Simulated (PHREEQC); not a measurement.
Solution (25 °C): 0.29 mol/kgw CdCl2. Closed to the air; pH follows from the charge balance.

Model: ion-association model, wateq4f.dat, run in PHREEQC.

Question: Give the saturation index SI = log(IAP/K) of CdOHCl (CdOHCl), Cd(OH)2 (Cd(OH)2), before anything precipitates. Which could form?

Answer: CdOHCl -1.20; Cd(OH)2 -5.32. All of them are undersaturated. (pH 5.20.)

A positive SI says that a solid can form, not how fast.
